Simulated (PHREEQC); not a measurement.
PHREEQC input (ion-association model, phreeqc.dat):

```
SOLUTION 1
  temp 25
  units mmol/kgw
  pH 7 charge
  F 62.48
  Na 0.98
  Si 9.7
  N(-3) 19.4
END
```

Output (species under 1e-08 mol/kgw left out):

```
Initial solution 1.

-----------------------------Solution composition------------------------------

	Elements           Molality       Moles

	F                 6.248e-02   6.248e-02
	N(-3)             1.940e-02   1.940e-02
	Na                9.800e-04   9.800e-04
	Si                9.700e-03   9.700e-03

----------------------------Description of solution----------------------------

                                       pH  =   3.030      Charge balance
                                       pe  =   4.000
    Specific Conductance (µS/cm,  25°C)  = 1772
                        Density (g/cm³)  =   0.99808
                               Volume (L)  =   1.00376
                        Activity of water  =   0.999
                 Ionic strength (mol/kgw)  =   3.105e-02
                       Mass of water (kg)  =   1.000e+00
                 Total alkalinity (eq/kg)  =  -4.210e-02
                       Temperature (°C)  =  25.00
                  Electrical balance (eq)  =   6.391e-15
 Percent error, 100*(Cat-|An|)/(Cat+|An|)  =   0.00
                               Iterations  =  13
                                  Total H  = 1.110941e+02
                                  Total O  = 5.550662e+01

----------------------------Distribution of species----------------------------

                                               Log       Log       Log    mole V
   Species          Molality    Activity  Molality  Activity     Gamma  cm³/mol

   H+              1.070e-03   9.340e-04    -2.971    -3.030    -0.059      0.00
   H2O             5.551e+01   9.994e-01     1.744    -0.000     0.000     18.07
F             6.248e-02
   SiF6-2          9.600e-03   5.052e-03    -2.018    -2.297    -0.279     43.12
   HF              2.608e-03   2.626e-03    -2.584    -2.581     0.003     12.50
   F-              2.227e-03   1.875e-03    -2.652    -2.727    -0.075     -1.18
   HF2-            2.228e-05   1.889e-05    -4.652    -4.724    -0.072     22.20
   NaF             8.924e-07   8.988e-07    -6.049    -6.046     0.003      7.26
N(-3)         1.940e-02
   NH4+            1.940e-02   1.619e-02    -1.712    -1.791    -0.079     18.08
Na            9.800e-04
   Na+             9.791e-04   8.331e-04    -3.009    -3.079    -0.070     -1.27
   NaF             8.924e-07   8.988e-07    -6.049    -6.046     0.003      7.26
Si            9.700e-03
   SiF6-2          9.600e-03   5.052e-03    -2.018    -2.297    -0.279     43.12
   H4SiO4          1.000e-04   1.007e-04    -4.000    -3.997     0.003     52.08

------------------------------Saturation indices-------------------------------

  Phase               SI** log IAP   log K(298 K,   1 atm)

  Chalcedony       -0.45     -4.00   -3.55  SiO2
  H2(g)           -14.11    -17.21   -3.10  H2
  H2O(g)           -1.50     -0.00    1.50  H2O
  NH3(g)           -9.80     -8.01    1.80  NH3
  O2(g)           -55.07    -57.96   -2.89  O2
  Quartz           -0.02     -4.00   -3.98  SiO2
  SiO2(a)          -1.28     -4.00   -2.71  SiO2

**For a gas, SI = log10(fugacity). Fugacity = pressure * phi / 1 atm.
  For ideal gases, phi = 1.
```

Precipitation was switched off in this run. SiF6-2 is the database's only silicon fluoride. Rows of some solids may be left out of the saturation table. The pe isn't typed and stays at its default of 4, so the indices of metals, sulfur and redox gases mean little. The printed conductance leaves out ions that have no diffusion coefficient in the database.
